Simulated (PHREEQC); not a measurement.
PHREEQC input (ion-association model with the Debye-Hückel limiting law, phreeqc.dat):

```
SOLUTION 1
  temp 75
  units mol/kgw
  pH 7 charge
  Cl 0.175
  Fe(3) 0.017
  Ca 0.026
  S(6) 0.13
  Na 0.26
END
```

Output:

```
Initial solution 1.

-----------------------------Solution composition------------------------------

	Elements           Molality       Moles

	Ca                2.600e-02   2.600e-02
	Cl                1.750e-01   1.750e-01
	Fe(3)             1.700e-02   1.700e-02
	Na                2.600e-01   2.600e-01
	S(6)              1.300e-01   1.300e-01

----------------------------Description of solution----------------------------

                                       pH  =   1.765      Charge balance
                                       pe  =   4.000
    Specific Conductance (µS/cm,  75°C)  = 89215
                        Density (g/cm³)  =   0.99493
                               Volume (L)  =   1.03204
                        Activity of water  =   0.989
                 Ionic strength (mol/kgw)  =   5.680e-01
                       Mass of water (kg)  =   1.000e+00
                 Total alkalinity (eq/kg)  =  -1.060e-01
                       Temperature (°C)  =  75.00
                  Electrical balance (eq)  =   1.908e-10
 Percent error, 100*(Cat-|An|)/(Cat+|An|)  =   0.00
                               Iterations  =  16
                                  Total H  = 1.110930e+02
                                  Total O  = 5.603048e+01

----------------------------Distribution of species----------------------------

                                               Log       Log       Log    mole V
   Species          Molality    Activity  Molality  Activity     Gamma  cm³/mol

   H+              4.572e-02   1.716e-02    -1.340    -1.765    -0.425      0.00
   OH-             3.150e-11   1.183e-11   -10.502   -10.927    -0.425     -2.71
   H2O             5.551e+01   9.890e-01     1.744    -0.005     0.000     18.48
Ca            2.600e-02
   Ca+2            2.558e-02   5.083e-04    -1.592    -3.294    -1.702    -16.70
   CaSO4           2.371e-04   2.371e-04    -3.625    -3.625     0.000      8.59
   CaHSO4+         1.837e-04   6.899e-05    -3.736    -4.161    -0.425     (0)
   CaOH+           1.295e-14   4.861e-15   -13.888   -14.313    -0.425     (0)
Cl            1.750e-01
   Cl-             1.743e-01   6.545e-02    -0.759    -1.184    -0.425     18.58
   FeCl+2          6.627e-04   1.317e-05    -3.179    -4.880    -1.702     (0)
   FeCl2+          2.639e-06   9.909e-07    -5.579    -6.004    -0.425     (0)
   FeCl3           6.486e-09   6.486e-09    -8.188    -8.188     0.000     (0)
Fe(3)         1.700e-02
   Fe+3            1.156e-02   1.714e-06    -1.937    -5.766    -3.829     (0)
   Fe2(OH)2+4      1.851e-03   2.887e-10    -2.732    -9.539    -6.807     (0)
   FeCl+2          6.627e-04   1.317e-05    -3.179    -4.880    -1.702     (0)
   FeOH+2          3.992e-04   7.934e-06    -3.399    -5.101    -1.702     (0)
   FeHSO4+2        2.941e-04   5.845e-06    -3.531    -5.233    -1.702     (0)
   FeSO4+          2.458e-04   9.227e-05    -3.610    -4.035    -0.425     (0)
   Fe3(OH)4+5      3.854e-05   8.912e-16    -4.414   -15.050   -10.636     (0)
   Fe(SO4)2-       1.209e-05   4.540e-06    -4.918    -5.343    -0.425     (0)
   FeCl2+          2.639e-06   9.909e-07    -5.579    -6.004    -0.425     (0)
   Fe(OH)2+        2.045e-06   7.680e-07    -5.689    -6.115    -0.425     (0)
   FeCl3           6.486e-09   6.486e-09    -8.188    -8.188     0.000     (0)
   Fe(OH)3         3.685e-11   3.685e-11   -10.434   -10.434     0.000     (0)
   Fe(OH)4-        2.883e-17   1.083e-17   -16.540   -16.966    -0.425     (0)
H(0)          2.724e-15
   H2              1.362e-15   1.362e-15   -14.866   -14.866     0.000     28.58
Na            2.600e-01
   Na+             2.568e-01   9.641e-02    -0.590    -1.016    -0.425      0.76
   NaSO4-          3.212e-03   1.206e-03    -2.493    -2.919    -0.425     17.77
   NaOH            1.140e-22   1.140e-22   -21.943   -21.943     0.000     (0)
O(0)          0.000e+00
   O2              0.000e+00   0.000e+00   -48.839   -48.839     0.000     32.99
S(6)          1.300e-01
   SO4-2           9.574e-02   1.903e-03    -1.019    -2.721    -1.702     19.75
   HSO4-           3.007e-02   1.129e-02    -1.522    -1.947    -0.425     42.34
   NaSO4-          3.212e-03   1.206e-03    -2.493    -2.919    -0.425     17.77
   FeHSO4+2        2.941e-04   5.845e-06    -3.531    -5.233    -1.702     (0)
   FeSO4+          2.458e-04   9.227e-05    -3.610    -4.035    -0.425     (0)
   CaSO4           2.371e-04   2.371e-04    -3.625    -3.625     0.000      8.59
   CaHSO4+         1.837e-04   6.899e-05    -3.736    -4.161    -0.425     (0)
   Fe(SO4)2-       1.209e-05   4.540e-06    -4.918    -5.343    -0.425     (0)

------------------------------Saturation indices-------------------------------

  Phase               SI** log IAP   log K(348 K,   1 atm)

  Fe(OH)3(a)       -5.38     -0.48    4.89  Fe(OH)3
  Goethite          2.04     -0.48   -2.52  FeOOH
  Gypsum           -1.31     -6.02   -4.72  CaSO4:2H2O
  H2(g)           -11.73    -14.87   -3.13  H2
  H2O(g)           -0.43     -0.00    0.42  H2O
  Halite           -3.80     -2.20    1.60  NaCl
  Hematite          6.30     -0.95   -7.26  Fe2O3
  O2(g)           -45.74    -48.84   -3.10  O2

**For a gas, SI = log10(fugacity). Fugacity = pressure * phi / 1 atm.
  For ideal gases, phi = 1.
```

This is a speciation only: nothing precipitates in the calculation. Examples of supersaturated solids here: Hematite (slow to form), Goethite (slow to form). Others may be too. Species that the database lacks are ignored. Away from 25 °C the constants follow the database's enthalpies or fits; those with neither stay at their 25 °C values. Rows of some solids may be left out of the saturation table. The pe isn't typed and stays at its default of 4, so the indices of metals, sulfur and redox gases mean little. The printed conductance leaves out ions that have no diffusion coefficient in the database. Solids whose constants lack an enthalpy keep their 25 °C log K in the table.
